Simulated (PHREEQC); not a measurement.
Part of a PHREEQC output (ion-association model, wateq4f.dat) (species under 1e-09 mol/kgw left out):

```
Initial solution 1.

-----------------------------Solution composition------------------------------

	Elements           Molality       Moles

	B                 8.000e-03   8.000e-03
	C(4)              2.059e-04   2.059e-04  Equilibrium with CO2(g)
	Cl                1.651e-01   1.651e-01
	Cu(2)             8.200e-02   8.200e-02

----------------------------Description of solution----------------------------

                                       pH  =   3.059      Charge balance
                                       pe  =   4.000
                        Activity of water  =   0.996
                 Ionic strength (mol/kgw)  =   2.070e-01
                       Mass of water (kg)  =   1.000e+00
                 Total alkalinity (eq/kg)  =  -1.100e-03
                       Total CO2 (mol/kg)  =   2.059e-04
                       Temperature (°C)  =  45.00
                  Electrical balance (eq)  =   6.476e-15
 Percent error, 100*(Cat-|An|)/(Cat+|An|)  =   0.00
                               Iterations  =  12
                                  Total H  = 1.110375e+02
                                  Total O  = 5.553063e+01

----------------------------Distribution of species----------------------------

                                               Log       Log       Log    mole V
   Species          Molality    Activity  Molality  Activity     Gamma  cm³/mol

   H+              1.103e-03   8.720e-04    -2.957    -3.059    -0.102      0.00
   H2O             5.551e+01   9.960e-01     1.744    -0.002     0.000     18.19
B             8.000e-03
   H3BO3           8.000e-03   8.390e-03    -2.097    -2.076     0.021     (0)
   H2BO3-          1.166e-08   7.795e-09    -7.933    -8.108    -0.175     (0)
C(4)          2.059e-04
   CO2             2.041e-04   2.140e-04    -3.690    -3.670     0.021     (0)
   CuHCO3+         1.663e-06   1.225e-06    -5.779    -5.912    -0.133     (0)
   HCO3-           1.704e-07   1.255e-07    -6.769    -6.901    -0.133     (0)
Cl            1.651e-01
   Cl-             1.446e-01   1.013e-01    -0.840    -0.994    -0.154     (0)
   CuCl+           1.879e-02   1.330e-02    -1.726    -1.876    -0.150     (0)
   CuCl2           8.452e-04   8.864e-04    -3.073    -3.052     0.021     (0)
   CuCl3-          6.277e-07   4.443e-07    -6.202    -6.352    -0.150     (0)
   CuCl4-2         1.232e-09   3.482e-10    -8.909    -9.458    -0.549     (0)
Cu(2)         8.200e-02
   Cu+2            6.236e-02   1.948e-02    -1.205    -1.710    -0.505     (0)
   CuCl+           1.879e-02   1.330e-02    -1.726    -1.876    -0.150     (0)
   CuCl2           8.452e-04   8.864e-04    -3.073    -3.052     0.021     (0)
   CuHCO3+         1.663e-06   1.225e-06    -5.779    -5.912    -0.133     (0)
   CuCl3-          6.277e-07   4.443e-07    -6.202    -6.352    -0.150     (0)
   Cu2(OH)2+2      4.723e-07   1.392e-07    -6.326    -6.856    -0.531     (0)
   CuOH+           3.143e-07   2.225e-07    -6.503    -6.653    -0.150     (0)
   CuCl4-2         1.232e-09   3.482e-10    -8.909    -9.458    -0.549     (0)

------------------------------Saturation indices-------------------------------

  Phase               SI** log IAP   log K(318 K,   1 atm)

  Atacamite        -1.72      4.76    6.48  Cu2(OH)3Cl
  Azurite          -9.03     -6.70    2.33  Cu3(OH)2(CO3)2
  CO2(g)           -2.00     -3.67   -1.67  CO2
  Cu(OH)2          -3.53      4.40    7.94  Cu(OH)2
  CuCO3            -6.12    -15.75   -9.63  CuCO3
  H2(g)           -14.12    -17.35   -3.23  H2
  H2O(g)           -1.03     -0.00    1.03  H2O
  Malachite        -5.39     -1.15    4.24  Cu2(OH)2CO3
  Melanothallite   -6.86     -3.70    3.16  CuCl2
  O2(g)           -48.63    -51.63   -3.01  O2
  Tenorite         -2.51      4.41    6.92  CuO

**For a gas, SI = log10(fugacity). Fugacity = pressure * phi / 1 atm.
  For ideal gases, phi = 1.
```

What share of the Cl does its main species hold, and what mean charge does dissolved Cl carry?

Cl- holds 88 % of the Cl; over all its species the charge per Cl is -0.76.

No solid was allowed to form. Away from 25 °C the constants follow the database's enthalpies or fits; those with neither stay at their 25 °C values. Rows of some solids may be left out of the saturation table. The pe isn't typed and stays at its default of 4, so the indices of metals, sulfur and redox gases mean little. Solids whose constants lack an enthalpy keep their 25 °C log K in the table.
